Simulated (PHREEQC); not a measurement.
PHREEQC input (ion-association model, wateq4f.dat):

```
SOLUTION 1
  temp 25
  units mmol/kgw
  pH 7 charge
  Se(4) 4.7
END
```

Output (species under 1e-08 mol/kgw left out):

```
Initial solution 1.

-----------------------------Solution composition------------------------------

	Elements           Molality       Moles

	Se(4)             4.700e-03   4.700e-03

----------------------------Description of solution----------------------------

                                       pH  =   2.676      Charge balance
                                       pe  =   4.000
                        Activity of water  =   1.000
                 Ionic strength (mol/kgw)  =   2.212e-03
                       Mass of water (kg)  =   1.000e+00
                 Total alkalinity (eq/kg)  =  -9.400e-03
                       Temperature (°C)  =  25.00
                  Electrical balance (eq)  =  -7.115e-12
 Percent error, 100*(Cat-|An|)/(Cat+|An|)  =  -0.00
                               Iterations  =   6
                                  Total H  = 1.110218e+02
                                  Total O  = 5.552032e+01

----------------------------Distribution of species----------------------------

                                               Log       Log       Log    mole V
   Species          Molality    Activity  Molality  Activity     Gamma  cm³/mol

   H+              2.212e-03   2.108e-03    -2.655    -2.676    -0.021      0.00
   H2O             5.551e+01   9.999e-01     1.744    -0.000     0.000     18.07
Se(4)         4.700e-03
   H2SeO3          2.488e-03   2.489e-03    -2.604    -2.604     0.000     (0)
   HSeO3-          2.212e-03   2.100e-03    -2.655    -2.678    -0.023     (0)

------------------------------Saturation indices-------------------------------

  Phase               SI** log IAP   log K(298 K,   1 atm)

  H2(g)           -13.35    -16.50   -3.15  H2
  H2O(g)           -1.51     -0.00    1.51  H2O
  O2(g)           -56.48    -59.38   -2.89  O2
  SeO2             -5.47    -13.85   -8.38  SeO2

**For a gas, SI = log10(fugacity). Fugacity = pressure * phi / 1 atm.
  For ideal gases, phi = 1.
```

This is a speciation only: nothing precipitates in the calculation. Rows of some solids may be left out of the saturation table. The pe isn't typed and stays at its default of 4, so the indices of metals, sulfur and redox gases mean little.
